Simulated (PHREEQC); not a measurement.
Predominance of Ag at 25 °C: total Ag 0.0006 mol/kgw, Cl 0.021, S(6) 0.006, in an inert sodium salt; pH is set by adding NaOH or an inert acid, and the ionic strength runs from 0.084 to 0.23 mol/kgw over the map. No CO2 enters from the air. The second axis is pe, inside the stability field of water, with full redox equilibrium. The run lets Cerargyrite, Ag2O, Ag2SO4, Acanthite, AgMetal precipitate or redissolve, and no other solid.  Each point names the form that holds most of the Ag.

The numbers come from PHREEQC with the ion-association model, wateq4f.dat.

Q: Which form predominates at each of these points? (1) pH 7, pe 8 (Eh 0.47 V); (2) pH 1, pe 3.5 (Eh 0.21 V); (3) pH 2, pe 11 (Eh 0.65 V); (4) pH 13, pe -2.5 (Eh -0.15 V); (5) pH 11, pe -2.5 (Eh -0.15 V); (6) pH 2, pe 0.5 (Eh 0.03 V).

A: (1) Cerargyrite (solid); (2) Acanthite (solid); (3) Cerargyrite (solid); (4) AgMetal (solid); (5) AgMetal (solid); (6) Acanthite (solid).

Phases and species missing from the database can't appear, and slow reactions may keep a real system off this map.  Bromine and chlorine redox is not in the database.
